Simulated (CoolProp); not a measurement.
A single-stage vapour-compression cycle with the fluid: evaporating at 241.15 K (dew point), condensing at 303.15 K (bubble point), superheat 2 K, subcooling 5 K, compressor efficiency 0.75, no pressure losses. The same conditions are run with several fluids, on thermodynamics alone (safety and materials aside).

Model: reference Helmholtz-energy equation of state of each fluid (ammonia: Gao 2020; carbonyl sulfide: Lemmon 2006; R152A: Outcalt 1996; dimethyl ether: Wu 2011; R1234ze(E): Thol 2016; R1234yf: Lemmon 2022), in CoolProp.

**Question.** Rank ammonia, carbonyl sulfide, R152A, dimethyl ether, R1234ze(E), R1234yf by cooling COP, highest first.

**Answer.** dimethyl ether (2.38), R152A (2.35), carbonyl sulfide (2.31), ammonia (2.28), R1234ze(E) (2.23), R1234yf (2.14)

```
fluid             pressure ratio  discharge temperature (K)  refrigerating effect (kJ/kg)  volumetric capacity (kJ/m³)
----------------  --------------  -------------------------  ----------------------------  ---------------------------
ammonia                     10.8                      467.1                          1110                         1040
carbonyl sulfide            6.61                      391.5                           225                         1540
R152A                       9.82                      353.1                           242                          574
dimethyl ether              9.29                      351.7                           344                          591
R1234ze(E)                  10.4                      320.6                           129                          415
R1234yf                     8.66                      315.3                           110                          585
```
